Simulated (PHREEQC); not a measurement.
Part of a PHREEQC output (ion-association model, phreeqc.dat) (species under 1e-09 mol/kgw left out):

```
Initial solution 1.

-----------------------------Solution composition------------------------------

	Elements           Molality       Moles

	Cl                3.800e-01   3.800e-01
	F                 8.200e-05   8.200e-05
	Mn(2)             8.700e-03   8.700e-03
	Na                8.200e-05   8.200e-05
	S(6)              8.700e-03   8.700e-03
	Zn                1.900e-01   1.900e-01

----------------------------Description of solution----------------------------

                                       pH  =   4.881      Charge balance
                                       pe  =   4.000
    Specific Conductance (µS/cm,  25°C)  = 26829
                        Density (g/cm³)  =   1.02140
                               Volume (L)  =   1.00569
                        Activity of water  =   0.991
                 Ionic strength (mol/kgw)  =   5.048e-01
                       Mass of water (kg)  =   1.000e+00
                 Total alkalinity (eq/kg)  =  -1.636e-16
                       Temperature (°C)  =  25.00
                  Electrical balance (eq)  =  -3.575e-11
 Percent error, 100*(Cat-|An|)/(Cat+|An|)  =  -0.00
                               Iterations  =   8
                                  Total H  = 1.110125e+02
                                  Total O  = 5.554104e+01

----------------------------Distribution of species----------------------------

                                               Log       Log       Log    mole V
   Species          Molality    Activity  Molality  Activity     Gamma  cm³/mol

   H+              1.723e-05   1.317e-05    -4.764    -4.881    -0.117      0.00
   OH-             1.206e-09   7.617e-10    -8.919    -9.118    -0.199     -2.92
   H2O             5.551e+01   9.909e-01     1.744    -0.004     0.000     18.07
Cl            3.800e-01
   Cl-             3.342e-01   2.170e-01    -0.476    -0.664    -0.188     18.69
   ZnCl+           2.894e-02   1.880e-02    -1.538    -1.726    -0.187    -15.37
   ZnCl2           3.802e-03   4.271e-03    -2.420    -2.369     0.050    102.03
   MnCl+           2.051e-03   1.395e-03    -2.688    -2.855    -0.167     -2.81
   ZnCl3-          1.601e-03   1.040e-03    -2.796    -2.983    -0.187     13.71
   ZnCl4-2         5.276e-04   1.131e-04    -3.278    -3.947    -0.669    149.36
   MnCl2           1.177e-04   1.322e-04    -3.929    -3.879     0.050     85.89
   ZnOHCl          1.549e-05   1.740e-05    -4.810    -4.759     0.050     (0)
   MnCl3-          1.161e-05   7.898e-06    -4.935    -5.102    -0.167     45.26
F             8.200e-05
   F-              5.804e-05   3.667e-05    -4.236    -4.436    -0.199     -0.68
   ZnF+            2.273e-05   1.667e-05    -4.643    -4.778    -0.135     (0)
   HF              6.446e-07   7.240e-07    -6.191    -6.140     0.050     12.50
   MnF+            5.885e-07   4.004e-07    -6.230    -6.397    -0.167     (0)
   NaF             1.101e-09   1.237e-09    -8.958    -8.908     0.050      7.26
Mn(2)         8.700e-03
   Mn+2            6.341e-03   1.579e-03    -2.198    -2.802    -0.604    -16.65
   MnCl+           2.051e-03   1.395e-03    -2.688    -2.855    -0.167     -2.81
   MnSO4           1.788e-04   2.008e-04    -3.748    -3.697     0.050     22.54
   MnCl2           1.177e-04   1.322e-04    -3.929    -3.879     0.050     85.89
   MnCl3-          1.161e-05   7.898e-06    -4.935    -5.102    -0.167     45.26
   MnF+            5.885e-07   4.004e-07    -6.230    -6.397    -0.167     (0)
   MnOH+           4.488e-09   3.054e-09    -8.348    -8.515    -0.167     (0)
Na            8.200e-05
   Na+             8.169e-05   5.861e-05    -4.088    -4.232    -0.144     -0.63
   NaSO4-          3.040e-07   2.102e-07    -6.517    -6.677    -0.160     20.11
   NaF             1.101e-09   1.237e-09    -8.958    -8.908     0.050      7.26
S(6)          8.700e-03
   ZnSO4           4.806e-03   5.398e-03    -2.318    -2.268     0.050     21.71
   SO4-2           3.497e-03   7.154e-04    -2.456    -3.145    -0.689     17.07
   MnSO4           1.788e-04   2.008e-04    -3.748    -3.697     0.050     22.54
   Zn(SO4)2-2      1.085e-04   3.139e-05    -3.965    -4.503    -0.538     -6.83
   HSO4-           1.249e-06   9.158e-07    -5.904    -6.038    -0.135     40.87
   NaSO4-          3.040e-07   2.102e-07    -6.517    -6.677    -0.160     20.11
Zn            1.900e-01
   Zn+2            1.502e-01   3.219e-02    -0.823    -1.492    -0.669    -24.20
   ZnCl+           2.894e-02   1.880e-02    -1.538    -1.726    -0.187    -15.37
   ZnSO4           4.806e-03   5.398e-03    -2.318    -2.268     0.050     21.71
   ZnCl2           3.802e-03   4.271e-03    -2.420    -2.369     0.050    102.03
   ZnCl3-          1.601e-03   1.040e-03    -2.796    -2.983    -0.187     13.71
   ZnCl4-2         5.276e-04   1.131e-04    -3.278    -3.947    -0.669    149.36
   Zn(SO4)2-2      1.085e-04   3.139e-05    -3.965    -4.503    -0.538     -6.83
   ZnF+            2.273e-05   1.667e-05    -4.643    -4.778    -0.135     (0)
   ZnOHCl          1.549e-05   1.740e-05    -4.810    -4.759     0.050     (0)
   ZnOH+           3.621e-06   2.656e-06    -5.441    -5.576    -0.135     (0)
   Zn(OH)2         2.043e-09   2.295e-09    -8.690    -8.639     0.050     (0)

------------------------------Saturation indices-------------------------------

  Phase               SI** log IAP   log K(298 K,   1 atm)

  H2(g)           -17.81    -20.91   -3.10  H2
  H2O(g)           -1.51     -0.00    1.50  H2O
  Halite           -6.47     -4.90    1.57  NaCl
  Hausmannite     -22.41     38.62   61.03  Mn3O4
  Manganite        -9.51     15.83   25.34  MnOOH
  O2(g)           -47.67    -50.57   -2.89  O2
  Pyrochroite      -8.25      6.95   15.20  Mn(OH)2
  Pyrolusite      -16.67     24.71   41.38  MnO2:H2O
  Zn(OH)2(e)       -3.24      8.26   11.50  Zn(OH)2

**For a gas, SI = log10(fugacity). Fugacity = pressure * phi / 1 atm.
  For ideal gases, phi = 1.
```

Q: What share of the Mn does its main species hold, and what mean charge does dissolved Mn carry?

A: Mn+2 holds 73 % of the Mn; over all its species the charge per Mn is 1.69.

No solid was allowed to form. Rows of some solids may be left out of the saturation table. The pe isn't typed and stays at its default of 4, so the indices of metals, sulfur and redox gases mean little. The printed conductance leaves out ions that have no diffusion coefficient in the database.
